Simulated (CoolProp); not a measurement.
CHF3 (R23) at 254.52 K and 0.863 MPa flows at 0.13 m/s in a round tube of 25 mm bore and 45 µm roughness, fully developed (64/Re and Nu = 3.66 if laminar; Colebrook and Gnielinski if turbulent). Each further row changes one setting.

Model: reference Helmholtz-energy equation of state, Penoncello 2003, in CoolProp.

```
case               Reynolds number  Darcy friction factor  pressure drop (Pa/m)  heat-transfer coefficient (W/(m² K))  mass flow (kg/h)
-----------------  ---------------  ---------------------  --------------------  ------------------------------------  ----------------
as stated                     8240             (withheld)                 0.386                            (withheld)        (withheld)
velocity 0.26 m/s            16500             (withheld)                  1.35                                  28.0              15.0
diameter 50 mm               16500             (withheld)                 0.160                            (withheld)              30.0
```

Task: Some entries are withheld; supply them.

Result: 
- as stated, Darcy friction factor: 0.0350
- as stated, heat-transfer coefficient (W/(m² K)): 15.1
- as stated, mass flow (kg/h): 7.51
- velocity 0.26 m/s, Darcy friction factor: 0.0304
- diameter 50 mm, Darcy friction factor: 0.0289
- diameter 50 mm, heat-transfer coefficient (W/(m² K)): 13.2

Viscosity comes from a separate model (Shan 2000). Thermal conductivity comes from a separate model (Shan 2000).
